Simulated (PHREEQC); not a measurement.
0.38 g of hydrous ferric oxide (600 m²/g; 0.2 weak and 0.005 strong sites per Fe, Dzombak-Morel constants, diffuse double layer) in 1 kg of water with 0.1 mol/kgw of an inert sodium salt and 0.00021 mol/kgw Na2SO4 and 4.7e-06 mol/kgw NaH2PO4, at 25 °C; the pH is set by adding NaOH or the inert anion's acid. Oxygen alone is held at its pressure in air (log pO2 = -0.68). CO2 from the air is kept out. No solid was allowed to form.

Base run: PHREEQC, ion-association model, wateq4f.dat. Each further column changes one thing. The table gives S sorbed (%).

```csv
pH,base,no electrostatic term (-no_edl),background salt from 0.1 to 0.01 mol/kgw,oxide from 0.38 to 1.9 g/kgw,0.00057 mol/kgw PbCl2 added
4,88.0,0.1,?,?,87.6
4.75,79.4,0.1,97.1,99.0,79.0
5.88,42.9,0.1,66.4,?,55.5
6.62,14.8,0.1,?,51.2,46.5
7.38,1.8,0.1,4.7,8.9,29.6
8.12,0.1,0.1,0.2,0.6,10.2
9.25,0.0,0.1,0.0,0.0,0.6
10,0.0,0.0,0.0,0.0,0.1
```

### Question
Complete the blanks.

### Answer

- 4, background salt from 0.1 to 0.01 mol/kgw: 99.5
- 4, oxide from 0.38 to 1.9 g/kgw: 99.6
- 5.88, oxide from 0.38 to 1.9 g/kgw: 89.0
- 6.62, background salt from 0.1 to 0.01 mol/kgw: 29.9

H3PO4, which wateq4f.dat lacks, is added to it with the constant of phreeqc.dat. In at least one series the solution becomes supersaturated in solids that the run did not let form, among them Clpyromorphite, Hxypyromorphite, Larnakite. The database has no phosphate complexes of Pb.
